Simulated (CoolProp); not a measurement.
A simple Rankine cycle with diethyl ether: condensing at 297.15 K, boiler at 1.64 MPa, turbine inlet 433.4 K, turbine efficiency 0.75, pump efficiency 0.7, no recuperator. Each further row changes one setting.

Model: reference Helmholtz-energy equation of state, Thol 2014, in CoolProp.

| case | thermal efficiency (%) | net work (kJ/kg) | heat in (kJ/kg) | turbine exit temperature (K) | volume ratio over the turbine |
|---|---|---|---|---|---|
| as stated | 15.7 | 90.6 | 576 | 363.7 | 26.3 |
| turbine inlet 453.4 K | 15.6 | 97.7 | 625 | 385.9 | 25.1 |
| condensing temperature 289.15 K | 16.8 | 99.6 | 594 | 358.4 | 35.7 |
| boiler pressure 1.15 MPa | 14.4 | 85.4 | 593 | 375.8 | 17.0 |
| turbine efficiency 0.65 | 13.6 | 78.1 | 576 | 370.4 | 26.8 |
